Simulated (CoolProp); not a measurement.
The fluid at 298.15 K and 0.415 MPa expands adiabatically to 0.048 MPa with isentropic efficiency 0.85. The same conditions are run with several fluids, on thermodynamics alone (safety and materials aside).

Values from CoolProp's reference Helmholtz-energy equation of state of each fluid (propane: Lemmon 2009; CHF3 (R23): Penoncello 2003; hydrogen chloride: Thol 2018; propylene: Lemmon 2013; fluorine: de Reuck 1990).

Task: Rank propane, CHF3 (R23), hydrogen chloride, propylene, fluorine by work (kJ/kg), highest first.

Result: hydrogen chloride (91.4), fluorine (90.2), propylene (89.3), propane (86.4), CHF3 (R23) (52.7)

```tsv
fluid	final temperature (K)	final density (kg/m³)
propane	235.0	1.10
CHF3 (R23)	215.2	1.90
hydrogen chloride	180.0	1.19
propylene	228.1	1.08
fluorine	184.6	1.19
```
